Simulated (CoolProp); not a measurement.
The fluid at 298.15 K and 0.125 MPa flows at 0.56 m/s in a round tube of 4.6 mm bore and 15 µm roughness, fully developed (64/Re and Nu = 3.66 if laminar; Colebrook and Gnielinski if turbulent). The same conditions are run with several fluids, on thermodynamics alone (safety and materials aside).

The numbers come from the reference Helmholtz-energy equation of state of each fluid (R1234ze(E): Thol 2016; R227EA: Lemmon 2016; C3F8 (R218): Lemmon 2006; R404A: Lemmon 2003; R507A: Lemmon 2003) in CoolProp. Blends and air are pseudo-pure fits.

```csv
fluid,Reynolds number,Darcy friction factor,pressure drop (Pa/m),heat-transfer coefficient (W/(m² K)),mass flow (kg/h)
R1234ze(E),1240,0.0518,10.5,10.9,0.198
R227EA,1980,0.0324,9.80,10.6,0.297
C3F8 (R218),2030,0.0315,10.5,9.92,0.326
R404A,1060,0.0604,10.3,10.7,0.168
R507A,1080,0.0595,10.3,10.7,0.171
```

Transport values come from each fluid's own correlations; those of R1234ze(E), R227EA, C3F8 (R218) are estimates that may be off by 10 % or more.
